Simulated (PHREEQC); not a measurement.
Part of a PHREEQC output (ion-association model, wateq4f.dat) (species under 1e-09 mol/kgw left out):

```
Initial solution 1.

-----------------------------Solution composition------------------------------

	Elements           Molality       Moles

	C(4)              1.304e-02   1.304e-02
	K                 7.800e-05   7.800e-05
	Li                1.800e-02   1.800e-02

----------------------------Description of solution----------------------------

                                       pH  =   9.736      Charge balance
                                       pe  =   4.000
                        Activity of water  =   0.999
                 Ionic strength (mol/kgw)  =   2.278e-02
                       Mass of water (kg)  =   1.000e+00
                 Total alkalinity (eq/kg)  =   1.808e-02
                       Total CO2 (mol/kg)  =   1.304e-02
                       Temperature (°C)  =  50.00
                  Electrical balance (eq)  =  -3.374e-14
 Percent error, 100*(Cat-|An|)/(Cat+|An|)  =  -0.00
                               Iterations  =   8
                                  Total H  = 1.110211e+02
                                  Total O  = 5.554567e+01

----------------------------Distribution of species----------------------------

                                               Log       Log       Log    mole V
   Species          Molality    Activity  Molality  Activity     Gamma  cm³/mol

   OH-             3.380e-04   2.886e-04    -3.471    -3.540    -0.069     (0)
   H2O             5.551e+01   9.995e-01     1.744    -0.000     0.000     18.23
C(4)          1.304e-02
   HCO3-           8.333e-03   7.200e-03    -2.079    -2.143    -0.063     (0)
   CO3-2           4.704e-03   2.621e-03    -2.328    -2.581    -0.254     (0)
   CO2             2.544e-06   2.557e-06    -5.595    -5.592     0.002     (0)
K             7.800e-05
   K+              7.800e-05   6.665e-05    -4.108    -4.176    -0.068     (0)
Li            1.800e-02
   Li+             1.800e-02   1.561e-02    -1.745    -1.807    -0.062     (0)

------------------------------Saturation indices-------------------------------

  Phase               SI** log IAP   log K(323 K,   1 atm)

  CO2(g)           -3.88     -5.59   -1.71  CO2
  H2(g)           -27.47    -30.72   -3.25  H2
  H2O(g)           -0.91     -0.00    0.91  H2O
  O2(g)           -20.46    -23.49   -3.03  O2

**For a gas, SI = log10(fugacity). Fugacity = pressure * phi / 1 atm.
  For ideal gases, phi = 1.
```

Question: What share of the C does its main species hold, and what mean charge does dissolved C carry?

Answer: HCO3- holds 64 % of the C; over all its species the charge per C is -1.36.

Precipitation was switched off in this run. Complexes and solids missing from the database can't appear. At this temperature some constants are extrapolated from 25 °C, and those without enthalpy data are left unchanged. Rows of some solids may be left out of the saturation table. The pe isn't typed and stays at its default of 4, so the indices of metals, sulfur and redox gases mean little. Solids whose constants lack an enthalpy keep their 25 °C log K in the table.
